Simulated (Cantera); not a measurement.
Charge: 1 mol CH₃SiH₃, 0.12 mol C₃H₈, a varied amount of H₂, at 2.10 mbar.

Cantera equilibrium calculation (NASA polynomials, part measured and part estimated; ideal gas, pure solids and liquids). Candidate condensed phases: C, C₆H₆, C₇H₈, C₈H₁₈, Si, SiC; 87 gas species. The feed counts by its element totals alone. The numbers say what is thermodynamically allowed, not how fast it happens.

Stable condensed phases, one row left out:

```
T in °C \ n(H₂) in mol
         8.2  14  24  40  68 120 200 330 570 970
   1752    A   A   A   A   A   A   A   A   B   C
   1727    A   A   A   A   A   A   A   A   A   C
   1702    A   A   A   A   A   A   A   A   A   D
   1677    A   A   A   A   A   A   A   A   A   D
   1652    A   A   A   A   A   A   A   A   A   D
   1627    A   A   A   A   A   A   A   A   A   D
   1602    A   A   A   A   A   A   A   A   A   D
   1577    A   A   A   A   A   A   A   A   A   D
   1527    A   A   A   A   A   A   A   A   A   A
   1502    A   A   A   A   A   A   A   A   A   A
   1477    A   A   A   A   A   A   A   A   A   A
   1452    A   A   A   A   A   A   A   A   A   A
   1427    A   A   A   A   A   A   A   A   A   A
```

A: C + SiC; B: C; C: gas only; D: SiC.

Give the row for 1552 °C.

8.2: C + SiC; 14: C + SiC; 24: C + SiC; 40: C + SiC; 68: C + SiC; 120: C + SiC; 200: C + SiC; 330: C + SiC; 570: C + SiC; 970: C + SiC.
